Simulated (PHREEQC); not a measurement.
Part of a PHREEQC output (ion-association model, wateq4f.dat) (species under 1e-09 mol/kgw left out):

```
Initial solution 1.

-----------------------------Solution composition------------------------------

	Elements           Molality       Moles

	C(4)              1.562e-05   1.562e-05  Equilibrium with CO2(g)
	Cl                8.300e-04   8.300e-04
	Cu(2)             1.300e-03   1.300e-03
	K                 8.300e-04   8.300e-04
	N(5)              2.600e-03   2.600e-03
	S(6)              1.580e-04   1.580e-04

----------------------------Description of solution----------------------------

                                       pH  =   3.534      Charge balance
                                       pe  =   4.000
                        Activity of water  =   1.000
                 Ionic strength (mol/kgw)  =   5.118e-03
                       Mass of water (kg)  =   1.000e+00
                 Total alkalinity (eq/kg)  =  -3.160e-04
                       Total CO2 (mol/kg)  =   1.562e-05
                       Temperature (°C)  =  20.00
                  Electrical balance (eq)  =   1.183e-16
 Percent error, 100*(Cat-|An|)/(Cat+|An|)  =   0.00
                               Iterations  =  11
                                  Total H  = 1.110127e+02
                                  Total O  = 5.551468e+01

----------------------------Distribution of species----------------------------

                                               Log       Log       Log    mole V
   Species          Molality    Activity  Molality  Activity     Gamma  cm³/mol

   H+              3.133e-04   2.925e-04    -3.504    -3.534    -0.030      0.00
   H2O             5.551e+01   9.999e-01     1.744    -0.000     0.000     18.05
C(4)          1.562e-05
   CO2             1.558e-05   1.560e-05    -4.807    -4.807     0.001     (0)
   HCO3-           2.384e-08   2.214e-08    -7.623    -7.655    -0.032     (0)
   CuHCO3+         1.144e-08   1.060e-08    -7.942    -7.975    -0.033     (0)
Cl            8.300e-04
   Cl-             8.283e-04   7.671e-04    -3.082    -3.115    -0.033     (0)
   CuCl+           1.659e-06   1.537e-06    -5.780    -5.813    -0.033     (0)
Cu(2)         1.300e-03
   Cu+2            1.279e-03   9.552e-04    -2.893    -3.020    -0.127     (0)
   CuSO4           1.894e-05   1.896e-05    -4.723    -4.722     0.001     (0)
   CuCl+           1.659e-06   1.537e-06    -5.780    -5.813    -0.033     (0)
   CuOH+           3.524e-08   3.266e-08    -7.453    -7.486    -0.033     (0)
   CuHCO3+         1.144e-08   1.060e-08    -7.942    -7.975    -0.033     (0)
K             8.300e-04
   K+              8.295e-04   7.681e-04    -3.081    -3.115    -0.033     (0)
   KSO4-           5.355e-07   4.973e-07    -6.271    -6.303    -0.032     (0)
N(5)          2.600e-03
   NO3-            2.600e-03   2.405e-03    -2.585    -2.619    -0.034     (0)
S(6)          1.580e-04
   SO4-2           1.358e-04   1.007e-04    -3.867    -3.997    -0.130     (0)
   CuSO4           1.894e-05   1.896e-05    -4.723    -4.722     0.001     (0)
   HSO4-           2.774e-06   2.573e-06    -5.557    -5.590    -0.033     (0)
   KSO4-           5.355e-07   4.973e-07    -6.271    -6.303    -0.032     (0)

------------------------------Saturation indices-------------------------------

  Phase               SI** log IAP   log K(293 K,   1 atm)

  Antlerite        -7.21      1.08    8.29  Cu3(OH)4SO4
  Atacamite        -6.13      1.45    7.57  Cu2(OH)3Cl
  Azurite         -14.37    -10.23    4.14  Cu3(OH)2(CO3)2
  Brochantite     -10.21      5.13   15.34  Cu4(OH)6SO4
  Chalcanthite     -4.36     -7.02   -2.66  CuSO4:5H2O
  CO2(g)           -3.40     -4.81   -1.41  CO2
  Cu(OH)2          -4.78      4.05    8.83  Cu(OH)2
  Cu2(OH)3NO3      -7.51      1.94    9.46  Cu2(OH)3NO3
  CuCO3            -7.89    -17.52   -9.63  CuCO3
  CuOCuSO4        -14.94     -2.97   11.97  CuO:CuSO4
  CuSO4           -10.25     -7.02    3.24  CuSO4
  H2(g)           -15.07    -18.20   -3.13  H2
  H2O(g)           -1.64     -0.00    1.64  H2O
  Langite         -12.16      5.13   17.29  Cu4(OH)6SO4:H2O
  Malachite        -8.49     -3.09    5.40  Cu2(OH)2CO3
  Melanothallite  -13.13     -9.25    3.88  CuCl2
  O2(g)           -54.78    -57.63   -2.85  O2
  Tenorite         -3.76      4.05    7.81  CuO

**For a gas, SI = log10(fugacity). Fugacity = pressure * phi / 1 atm.
  For ideal gases, phi = 1.
```

Question: What share of the Cu does its main species hold, and what mean charge does dissolved Cu carry?

Answer: Cu+2 holds 98 % of the Cu; over all its species the charge per Cu is 1.97.

This is a speciation only: nothing precipitates in the calculation. Complexes and solids missing from the database can't appear. Rows of some solids may be left out of the saturation table. The pe isn't typed and stays at its default of 4, so the indices of metals, sulfur and redox gases mean little.
